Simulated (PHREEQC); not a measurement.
PHREEQC input (ion-association model, phreeqc.dat):

```
SOLUTION 1
  temp 93
  units mol/kgw
  pH 7 charge
  S(6) 0.13055
  Zn 0.11
  Mg 0.00085
  Na 0.026
END
```

Output (species under 1e-12 mol/kgw left out):

```
Initial solution 1.

-----------------------------Solution composition------------------------------

	Elements           Molality       Moles

	Mg                8.500e-04   8.500e-04
	Na                2.600e-02   2.600e-02
	S(6)              1.305e-01   1.305e-01
	Zn                1.100e-01   1.100e-01

----------------------------Description of solution----------------------------

                                       pH  =   2.886      Charge balance
                                       pe  =   4.000
    Specific Conductance (µS/cm,  93°C)  = 27189
                        Density (g/cm³)  =   0.98210
                               Volume (L)  =   1.03896
                        Activity of water  =   0.997
                 Ionic strength (mol/kgw)  =   2.447e-01
                       Mass of water (kg)  =   1.000e+00
                 Total alkalinity (eq/kg)  =  -1.340e-02
                       Temperature (°C)  =  93.00
                  Electrical balance (eq)  =   9.441e-10
 Percent error, 100*(Cat-|An|)/(Cat+|An|)  =   0.00
                               Iterations  =   7
                                  Total H  = 1.110258e+02
                                  Total O  = 5.602842e+01

----------------------------Distribution of species----------------------------

                                               Log       Log       Log    mole V
   Species          Molality    Activity  Molality  Activity     Gamma  cm³/mol

   H+              1.696e-03   1.299e-03    -2.770    -2.886    -0.116      0.00
   OH-             5.190e-10   3.402e-10    -9.285    -9.468    -0.183     -4.27
   H2O             5.551e+01   9.966e-01     1.744    -0.001     0.000     18.70
Mg            8.500e-04
   MgSO4           6.262e-04   6.625e-04    -3.203    -3.179     0.024      7.14
   Mg+2            2.238e-04   6.217e-05    -3.650    -4.206    -0.556    -23.13
   MgOH+           3.541e-11   2.570e-11   -10.451   -10.590    -0.139     (0)
Na            2.600e-02
   Na+             2.412e-02   1.697e-02    -1.618    -1.770    -0.153      0.81
   NaSO4-          1.875e-03   1.319e-03    -2.727    -2.880    -0.153     12.39
S(6)          1.305e-01
   SO4-2           4.796e-02   1.092e-02    -1.319    -1.962    -0.643     17.10
   ZnSO4           4.569e-02   4.834e-02    -1.340    -1.316     0.024     16.20
   HSO4-           1.170e-02   8.251e-03    -1.932    -2.083    -0.152     41.78
   Zn(SO4)2-2      1.134e-02   2.801e-03    -1.945    -2.553    -0.607     17.29
   NaSO4-          1.875e-03   1.319e-03    -2.727    -2.880    -0.153     12.39
   MgSO4           6.262e-04   6.625e-04    -3.203    -3.179     0.024      7.14
Zn            1.100e-01
   Zn+2            5.296e-02   1.233e-02    -1.276    -1.909    -0.633    -27.65
   ZnSO4           4.569e-02   4.834e-02    -1.340    -1.316     0.024     16.20
   Zn(SO4)2-2      1.134e-02   2.801e-03    -1.945    -2.553    -0.607     17.29
   ZnOH+           9.813e-07   6.918e-07    -6.008    -6.160    -0.152     (0)

------------------------------Saturation indices-------------------------------

  Phase               SI** log IAP   log K(366 K,   1 atm)

  H2(g)           -14.05    -17.16   -3.11  H2
  H2O(g)           -0.12     -0.00    0.12  H2O
  O2(g)           -37.07    -40.19   -3.11  O2
  Zn(OH)2(e)       -7.64      3.86   11.50  Zn(OH)2

**For a gas, SI = log10(fugacity). Fugacity = pressure * phi / 1 atm.
  For ideal gases, phi = 1.
```

This is a speciation only: nothing precipitates in the calculation. Constants without temperature data keep their 25 °C values here. Rows of some solids may be left out of the saturation table. The pe isn't typed and stays at its default of 4, so the indices of metals, sulfur and redox gases mean little. The printed conductance leaves out ions that have no diffusion coefficient in the database. Solids whose constants lack an enthalpy keep their 25 °C log K in the table.
